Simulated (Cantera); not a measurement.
What does this Cantera script print?

```python
import numpy as np
import cantera as ct

gas_names = """
    AL ALC ALN ALO ALO2 AL2 AL2O AL2O2 C CN CO CO2 C2 CCN CNC C2N2 C2O C3 C3O2 C4 C4N2 C5 N NCO NO NO2
    NO3 N2 N2O O O2 O3
""".split()
cond_names = """
    AL(cr) AL(L) ALN(s) AL2O3(a) AL2O3(L) C(gr)
""".split()


# ... load() reads the species with a 1 bar reference pressure and builds the phases ...
atoms = {
    'Al': {'AL': 1},
    'CO': {'C': 1, 'O': 1},
    'N2': {'N': 2},
}
top_T = {'ALN(s)': 2750, 'C(gr)': 4500}  # K; cautious upper limits of use, not melting points


# ... equilibrate(T, P, feed) seeds the gas with the atoms and calls Mixture.equilibrate('TP', solver="vcs", rtol=1e-11, max_steps=5000) ...
results = []
feed = {'Al': 1, 'CO': 28, 'N2': 4.2}  # mol
for P in [10, 41, 160, 670, 2700, 11000, 45000, 180000, 740000, 3000000]:
    for T in [1598, 1648, 1698, 1748, 1798, 1848, 1898, 1948, 1998]:
        mix = equilibrate(T, P, feed)
        results.append((T, P, feed, dict(zip(mix.species_names, mix.species_moles))))

for T, P, feed, n in results:
    print(f"{T:7g} {P:10.4g}  " + (" + ".join(c for c in cond_names if n.get(c, 0) > 1e-12) or "gas only"))
```

It prints:

```
   1598         10  ALN(s) + C(gr)
   1648         10  ALN(s) + C(gr)
   1698         10  C(gr)
   1748         10  C(gr)
   1798         10  C(gr)
   1848         10  C(gr)
   1898         10  gas only
   1948         10  gas only
   1998         10  gas only
   1598         41  ALN(s) + C(gr)
   1648         41  ALN(s) + C(gr)
   1698         41  ALN(s) + C(gr)
   1748         41  ALN(s) + C(gr)
   1798         41  C(gr)
   1848         41  C(gr)
   1898         41  C(gr)
   1948         41  C(gr)
   1998         41  gas only
   1598        160  ALN(s) + C(gr)
   1648        160  ALN(s) + C(gr)
   1698        160  ALN(s) + C(gr)
   1748        160  ALN(s) + C(gr)
   1798        160  ALN(s) + C(gr)
   1848        160  C(gr)
   1898        160  C(gr)
   1948        160  C(gr)
   1998        160  C(gr)
   1598        670  AL2O3(a) + C(gr)
   1648        670  ALN(s) + C(gr)
   1698        670  ALN(s) + C(gr)
   1748        670  ALN(s) + C(gr)
   1798        670  ALN(s) + C(gr)
   1848        670  ALN(s) + C(gr)
   1898        670  ALN(s) + C(gr)
   1948        670  C(gr)
   1998        670  C(gr)
   1598       2700  AL2O3(a) + C(gr)
   1648       2700  AL2O3(a) + C(gr)
   1698       2700  AL2O3(a) + C(gr)
   1748       2700  ALN(s) + C(gr)
   1798       2700  ALN(s) + C(gr)
   1848       2700  ALN(s) + C(gr)
   1898       2700  ALN(s) + C(gr)
   1948       2700  ALN(s) + C(gr)
   1998       2700  ALN(s) + C(gr)
   1598    1.1e+04  AL2O3(a) + C(gr)
   1648    1.1e+04  AL2O3(a) + C(gr)
   1698    1.1e+04  AL2O3(a) + C(gr)
   1748    1.1e+04  AL2O3(a) + C(gr)
   1798    1.1e+04  AL2O3(a) + C(gr)
   1848    1.1e+04  ALN(s) + C(gr)
   1898    1.1e+04  ALN(s) + C(gr)
   1948    1.1e+04  ALN(s) + C(gr)
   1998    1.1e+04  ALN(s) + C(gr)
   1598    4.5e+04  AL2O3(a) + C(gr)
   1648    4.5e+04  AL2O3(a) + C(gr)
   1698    4.5e+04  AL2O3(a) + C(gr)
   1748    4.5e+04  AL2O3(a) + C(gr)
   1798    4.5e+04  AL2O3(a) + C(gr)
   1848    4.5e+04  AL2O3(a) + C(gr)
   1898    4.5e+04  AL2O3(a) + C(gr)
   1948    4.5e+04  AL2O3(a) + C(gr)
   1998    4.5e+04  ALN(s) + C(gr)
   1598    1.8e+05  AL2O3(a) + C(gr)
   1648    1.8e+05  AL2O3(a) + C(gr)
   1698    1.8e+05  AL2O3(a) + C(gr)
   1748    1.8e+05  AL2O3(a) + C(gr)
   1798    1.8e+05  AL2O3(a) + C(gr)
   1848    1.8e+05  AL2O3(a) + C(gr)
   1898    1.8e+05  AL2O3(a) + C(gr)
   1948    1.8e+05  AL2O3(a) + C(gr)
   1998    1.8e+05  AL2O3(a) + C(gr)
   1598    7.4e+05  AL2O3(a) + C(gr)
   1648    7.4e+05  AL2O3(a) + C(gr)
   1698    7.4e+05  AL2O3(a) + C(gr)
   1748    7.4e+05  AL2O3(a) + C(gr)
   1798    7.4e+05  AL2O3(a) + C(gr)
   1848    7.4e+05  AL2O3(a) + C(gr)
   1898    7.4e+05  AL2O3(a) + C(gr)
   1948    7.4e+05  AL2O3(a) + C(gr)
   1998    7.4e+05  AL2O3(a) + C(gr)
   1598      3e+06  AL2O3(a) + C(gr)
   1648      3e+06  AL2O3(a) + C(gr)
   1698      3e+06  AL2O3(a) + C(gr)
   1748      3e+06  AL2O3(a) + C(gr)
   1798      3e+06  AL2O3(a) + C(gr)
   1848      3e+06  AL2O3(a) + C(gr)
   1898      3e+06  AL2O3(a) + C(gr)
   1948      3e+06  AL2O3(a) + C(gr)
   1998      3e+06  AL2O3(a) + C(gr)
```

These are equilibrium values from Cantera (NASA tables, ideal gas, pure condensed phases), not measurements of a reactor. Condensed phases not in the tables: aluminium oxynitride.
